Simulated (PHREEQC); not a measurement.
3.8 g of hydrous ferric oxide (600 m²/g; 0.2 weak and 0.005 strong sites per Fe, Dzombak-Morel constants, diffuse double layer) in 1 kg of water with 0.005 mol/kgw of an inert sodium salt and 0.0017 mol NiCl2, at 25 °C; the pH is set by adding NaOH or the inert anion's acid. O2 is buffered at 0.21 atm. No CO2 enters from the air. Precipitation was switched off in this run.

Base run: PHREEQC, ion-association model, wateq4f.dat. Each further column changes one thing. The table gives surface charge σ (C/m²).

```tsv
pH	base	background salt from 0.005 to 0.0005 mol/kgw	oxide from 3.8 to 19 g/kgw	0.013 mol/kgw CdCl2 added
4	0.228	0.205	0.263	0.282
4.67	0.150	0.129	___	0.204
5.33	0.092	0.075	0.100	0.135
6	0.052	0.040	0.050	0.086
6.67	0.031	0.023	0.023	0.071
7.33	0.017	0.012	0.011	0.070
8	0.007	0.005	___	0.069
8.67	-0.001	-0.001	___	0.068
9.33	-0.010	-0.007	-0.017	0.062
10	-0.024	-0.017	-0.038	0.049
10.67	-0.048	-0.037	-0.076	0.032
11.33	-0.090	-0.076	-0.140	0.018
12	-0.159	-0.151	___	0.003
```

**Question.** Fill in the missing entries.

**Answer.** 
- 4.67, oxide from 3.8 to 19 g/kgw: 0.174
- 8, oxide from 3.8 to 19 g/kgw: 0.002
- 8.67, oxide from 3.8 to 19 g/kgw: -0.006
- 12, oxide from 3.8 to 19 g/kgw: -0.237

In at least one series the solution becomes supersaturated in solids that the run did not let form, among them Ni(OH)2.
